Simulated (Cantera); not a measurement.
An isothermal, constant-pressure homogeneous reactor starts with 1.56 % C₂H₆, 0.645 % O₂, 97.8 % N₂, equivalence ratio 8.5, at 1250 K and 4.93 atm.

Computed with Cantera and GRI-Mech 3.0 (53 species, 325 reactions). GRI-Mech 3.0 stops at C3 and has no aromatics, soot or wall deposition, so with more carbon than oxygen in the feed, carbon stays in small species such as C2H2 where larger ones or solid carbon would form.

Task: Predict: x(C₂H₆) at 20.0 s; x(H₂) at 20.0 s; x(HCN) at 20.0 s.

Result: 
```json
{
 "x(C₂H₆) at 20.0 s": "1.58e-5 (gas-phase equilibrium 3.11e-6)",
 "x(H₂) at 20.0 s": "0.0169 (gas-phase equilibrium 0.0237)",
 "x(HCN) at 20.0 s": "2.70e-9 (gas-phase equilibrium 0.00790)"
}
```
